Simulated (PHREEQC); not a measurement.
Part of a PHREEQC output (ion-association model, wateq4f.dat) (species under 1e-09 mol/kgw left out):

```
Initial solution 1.

-----------------------------Solution composition------------------------------

	Elements           Molality       Moles

	Cd                1.200e-01   1.200e-01
	I                 2.400e-01   2.400e-01

----------------------------Description of solution----------------------------

                                       pH  =   5.678      Charge balance
                                       pe  =   4.000
                        Activity of water  =   0.997
                 Ionic strength (mol/kgw)  =   8.577e-02
                       Mass of water (kg)  =   1.000e+00
                 Total alkalinity (eq/kg)  =   5.663e-15
                       Temperature (°C)  =  55.00
                  Electrical balance (eq)  =   2.072e-11
 Percent error, 100*(Cat-|An|)/(Cat+|An|)  =   0.00
                               Iterations  =   6
                                  Total H  = 1.110124e+02
                                  Total O  = 5.550622e+01

----------------------------Distribution of species----------------------------

                                               Log       Log       Log    mole V
   Species          Molality    Activity  Molality  Activity     Gamma  cm³/mol

   H+              2.548e-06   2.099e-06    -5.594    -5.678    -0.084      0.00
   OH-             4.403e-08   3.356e-08    -7.356    -7.474    -0.118     (0)
   H2O             5.551e+01   9.968e-01     1.744    -0.001     0.000     18.28
Cd            1.200e-01
   CdI2            6.522e-02   6.652e-02    -1.186    -1.177     0.009     (0)
   CdI+            3.929e-02   3.061e-02    -1.406    -1.514    -0.108     (0)
   Cd+2            1.549e-02   5.705e-03    -1.810    -2.244    -0.434     (0)
   CdOH+           2.183e-06   1.701e-06    -5.661    -5.769    -0.108     (0)
   Cd2OH+3         3.203e-07   3.385e-08    -6.494    -7.470    -0.976     (0)
I             2.400e-01
   I-              7.027e-02   5.474e-02    -1.153    -1.262    -0.108     (0)
   CdI2            6.522e-02   6.652e-02    -1.186    -1.177     0.009     (0)
   CdI+            3.929e-02   3.061e-02    -1.406    -1.514    -0.108     (0)

------------------------------Saturation indices-------------------------------

  Phase               SI** log IAP   log K(328 K,   1 atm)

  Cd(gamma)       -22.62    -10.24   12.37  Cd
  Cd(OH)2          -4.54      9.11   13.65  Cd(OH)2
  Cd(OH)2(a)       -3.23      9.11   12.34  Cd(OH)2
  CdI2             -1.43     -4.77   -3.34  CdI2
  CdMetal         -22.53    -10.24   12.28  Cd
  H2(g)           -19.36    -22.62   -3.27  H2
  H2O(g)           -0.81     -0.00    0.80  H2O
  Monteponite      -3.00      9.11   12.11  CdO
  O2(g)           -35.29    -38.34   -3.05  O2

**For a gas, SI = log10(fugacity). Fugacity = pressure * phi / 1 atm.
  For ideal gases, phi = 1.
```

Q: What share of the I does its main species hold, and what mean charge does dissolved I carry?

A: CdI2 holds 54 % of the I; over all its species the charge per I is -0.13.

This is a speciation only: nothing precipitates in the calculation. Away from 25 °C the constants follow the database's enthalpies or fits; those with neither stay at their 25 °C values. Rows of some solids may be left out of the saturation table. The pe isn't typed and stays at its default of 4, so the indices of metals, sulfur and redox gases mean little. Solids whose constants lack an enthalpy keep their 25 °C log K in the table.
